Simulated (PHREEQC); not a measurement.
Part of a PHREEQC output (Pitzer model, pitzer.dat) (species under 1e-09 mol/kgw left out):

```
Initial solution 1.

-----------------------------Solution composition------------------------------

	Elements           Molality       Moles

	C(4)              4.206e-02   4.206e-02
	Na                4.212e-02   4.212e-02

----------------------------Description of solution----------------------------

                                       pH  =   8.201      Charge balance
                                       pe  =   4.000
    Specific Conductance (µS/cm,  20°C)  = 3118
                        Density (g/cm³)  =   1.00076
                               Volume (L)  =   1.00276
                        Activity of water  =   0.999
                 Ionic strength (mol/kgw)  =   4.274e-02
                       Mass of water (kg)  =   1.000e+00
                 Total alkalinity (eq/kg)  =   4.212e-02
                       Total CO2 (mol/kg)  =   4.206e-02
                       Temperature (°C)  =  20.00
                  Electrical balance (eq)  =  -9.684e-15
 Percent error, 100*(Cat-|An|)/(Cat+|An|)  =  -0.00
                               Iterations  =  11
                         Gamma iterations  =   3
                      Osmotic coefficient  =   0.96333
                         Density of water  =   0.99820
                                  Total H  = 1.110533e+02
                                  Total O  = 5.563182e+01

----------------------------Distribution of species----------------------------

                                                    MacInnes  MacInnes
                                MacInnes       Log       Log       Log    mole V
   Species          Molality    Activity  Molality  Activity     Gamma  cm³/mol

   OH-             1.318e-06   1.086e-06    -5.880    -5.964    -0.084     -4.13
   H+              8.463e-09   6.296e-09    -8.072    -8.201    -0.129      0.00
   H2O             5.551e+01   9.985e-01     1.744    -0.001     0.000     18.05
C(4)          4.206e-02
   HCO3-           4.086e-02   3.870e-02    -1.389    -1.412    -0.024     24.57
   CO3-2           6.265e-04   2.528e-04    -3.203    -3.597    -0.394     -3.68
   CO2             5.698e-04   5.739e-04    -3.244    -3.241     0.003     34.19
Na            4.212e-02
   Na+             4.212e-02   3.663e-02    -1.376    -1.436    -0.061     -1.51

------------------------------Saturation indices-------------------------------

  Phase               SI** log IAP   log K(293 K,   1 atm)

  CO2(g)           -1.83     -3.24   -1.41  CO2
  H2O(g)           -1.63     -0.00    1.63  H2O
  Nahcolite        -2.49    -13.23  -10.74  NaHCO3
  Natron           -5.65     -6.48   -0.82  Na2CO3:10H2O
  Trona            -8.32    -19.71  -11.38  Na3H(CO3)2:2H2O

**For a gas, SI = log10(fugacity). Fugacity = pressure * phi / 1 atm.
  For ideal gases, phi = 1.
```

**Question.** What share of the C does its main species hold, and what mean charge does dissolved C carry?

**Answer.** HCO3- holds 97 % of the C; over all its species the charge per C is -1.00.

No solid was allowed to form. Species that the database lacks are ignored. Rows of some solids may be left out of the saturation table. The pe isn't typed and stays at its default of 4, so the indices of metals, sulfur and redox gases mean little.
